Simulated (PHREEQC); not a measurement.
Part of a PHREEQC output (ion-association model, phreeqc.dat) (species under 1e-09 mol/kgw left out):

```
Initial solution 1.

-----------------------------Solution composition------------------------------

	Elements           Molality       Moles

	B                 2.400e-03   2.400e-03
	Cl                2.600e-04   2.600e-04
	Cu(2)             1.200e-03   1.200e-03
	F                 9.600e-03   9.600e-03
	Na                2.600e-04   2.600e-04
	S(6)              5.300e-03   5.300e-03

----------------------------Description of solution----------------------------

                                       pH  =   2.297      Charge balance
                                       pe  =   4.000
    Specific Conductance (µS/cm,  89°C)  = 6554
                        Density (g/cm³)  =   0.96656
                               Volume (L)  =   1.03556
                        Activity of water  =   1.000
                 Ionic strength (mol/kgw)  =   1.063e-02
                       Mass of water (kg)  =   1.000e+00
                 Total alkalinity (eq/kg)  =  -1.780e-02
                       Temperature (°C)  =  89.00
                  Electrical balance (eq)  =   7.014e-13
 Percent error, 100*(Cat-|An|)/(Cat+|An|)  =   0.00
                               Iterations  =   9
                                  Total H  = 1.110356e+02
                                  Total O  = 5.553372e+01

----------------------------Distribution of species----------------------------

                                               Log       Log       Log    mole V
   Species          Molality    Activity  Molality  Activity     Gamma  cm³/mol

   H+              5.611e-03   5.050e-03    -2.251    -2.297    -0.046      0.00
   H2O             5.551e+01   9.996e-01     1.744    -0.000     0.000     18.65
B             2.400e-03
   H3BO3           2.040e-03   2.045e-03    -2.690    -2.689     0.001     42.01
   BF4-            2.459e-04   2.178e-04    -3.609    -3.662    -0.053     (0)
   BF2(OH)2-       6.990e-05   6.191e-05    -4.156    -4.208    -0.053     (0)
   BF3OH-          4.348e-05   3.851e-05    -4.362    -4.414    -0.053     (0)
   BF(OH)3-        4.700e-07   4.163e-07    -6.328    -6.381    -0.053     (0)
Cl            2.600e-04
   Cl-             2.544e-04   2.250e-04    -3.595    -3.648    -0.053     17.01
   CuCl+           5.619e-06   4.976e-06    -5.250    -5.303    -0.053     -7.86
   CuCl2           1.061e-09   1.063e-09    -8.974    -8.973     0.001     69.71
Cu(2)         1.200e-03
   Cu+2            9.841e-04   6.225e-04    -3.007    -3.206    -0.199    -28.47
   CuSO4           2.042e-04   2.047e-04    -3.690    -3.689     0.001     17.25
   CuF+            6.105e-06   5.407e-06    -5.214    -5.267    -0.053     (0)
   CuCl+           5.619e-06   4.976e-06    -5.250    -5.303    -0.053     -7.86
   CuOH+           1.391e-09   1.232e-09    -8.857    -8.909    -0.053     (0)
   CuCl2           1.061e-09   1.063e-09    -8.974    -8.973     0.001     69.71
F             9.600e-03
   HF              7.984e-03   8.004e-03    -2.098    -2.097     0.001     14.02
   F-              3.331e-04   2.944e-04    -3.477    -3.531    -0.054     -3.11
   BF4-            2.459e-04   2.178e-04    -3.609    -3.662    -0.053     (0)
   BF2(OH)2-       6.990e-05   6.191e-05    -4.156    -4.208    -0.053     (0)
   BF3OH-          4.348e-05   3.851e-05    -4.362    -4.414    -0.053     (0)
   HF2-            1.105e-05   9.787e-06    -4.957    -5.009    -0.053     22.10
   CuF+            6.105e-06   5.407e-06    -5.214    -5.267    -0.053     (0)
   BF(OH)3-        4.700e-07   4.163e-07    -6.328    -6.381    -0.053     (0)
   NaF             3.870e-08   3.879e-08    -7.412    -7.411     0.001      8.55
Na            2.600e-04
   Na+             2.579e-04   2.290e-04    -3.588    -3.640    -0.052      0.30
   NaSO4-          2.015e-06   1.793e-06    -5.696    -5.746    -0.051      8.40
   NaF             3.870e-08   3.879e-08    -7.412    -7.411     0.001      8.55
S(6)          5.300e-03
   HSO4-           3.299e-03   2.922e-03    -2.482    -2.534    -0.053     41.20
   SO4-2           1.795e-03   1.119e-03    -2.746    -2.951    -0.205     14.61
   CuSO4           2.042e-04   2.047e-04    -3.690    -3.689     0.001     17.25
   NaSO4-          2.015e-06   1.793e-06    -5.696    -5.746    -0.051      8.40

------------------------------Saturation indices-------------------------------

  Phase               SI** log IAP   log K(362 K,   1 atm)

  H2(g)           -12.85    -15.97   -3.12  H2
  H2O(g)           -0.18     -0.00    0.18  H2O
  Halite           -8.90     -7.29    1.61  NaCl
  O2(g)           -40.32    -43.43   -3.11  O2

**For a gas, SI = log10(fugacity). Fugacity = pressure * phi / 1 atm.
  For ideal gases, phi = 1.
```

Question: What share of the B does its main species hold, and what mean charge does dissolved B carry?

Answer: H3BO3 holds 85 % of the B; over all its species the charge per B is -0.15.

This is a speciation only: nothing precipitates in the calculation. Species that the database lacks are ignored. Constants without temperature data keep their 25 °C values here. Real BF4- forms and hydrolyses slowly; the run takes it at equilibrium. Rows of some solids may be left out of the saturation table. The pe isn't typed and stays at its default of 4, so the indices of metals, sulfur and redox gases mean little. The printed conductance leaves out ions that have no diffusion coefficient in the database. Solids whose constants lack an enthalpy keep their 25 °C log K in the table.
